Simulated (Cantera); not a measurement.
An isothermal, constant-pressure homogeneous reactor starts with CH₄ : CO₂ : H₂ = 1 : 2 : 0.26 (molar parts), at 1750 K and 26.6 atm.

Detailed kinetics in Cantera: GRI-Mech 3.0 (53 species, 325 reactions). The pressure lies above the range GRI-Mech 3.0 was tuned for (to about 10 atm).

One state of this run: x CH₄ = 0.0519; x CO₂ = 0.235; x H₂ = 0.116; x H₂O₂ = 1.14e-11; x CO = 0.273; x CH₂CO = 0.000104. x: mole fraction; the columns are a selection and need not sum to one.

Question: Which value of t (s) does it belong to?
A. 0.0984
B. 1.00
C. 0.000953
D. 0.00447

Answer: D, 0.00447
